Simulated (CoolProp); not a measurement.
Properties of CF3OCH3 (HFE-143m) along the isotherm 397.5 K.

Computed with CoolProp (reference Helmholtz-energy equation of state, Akasaka 2012).

| p (MPa) | phase | Z | Joule-Thomson coefficient (K/MPa) | isothermal compressibility (1/MPa) | expansivity (1/kK) |
|---|---|---|---|---|---|
| 0.8 | gas | 0.9296 | 9.768 | 1.349 | 3.246 |
| 1.6 | gas | 0.8528 | 10.32 | 0.7431 | 4.309 |
| 2.4 | gas | 0.7674 | 11.03 | 0.5650 | 6.021 |
| 3.2 | gas | 0.6686 | 11.94 | 0.5144 | 9.259 |
| 4 | supercritical | 0.5465 | 12.83 | 0.5694 | 17.43 |
| 4.8 | supercritical | 0.3893 | 11.02 | 0.7055 | 41.04 |
| 5.6 | supercritical | 0.3019 | 5.768 | 0.2863 | 29.45 |
| 6.4 | supercritical | 0.2985 | 3.334 | 0.1168 | 15.93 |
| 7.2 | supercritical | 0.3126 | 2.311 | 0.06999 | 11.21 |
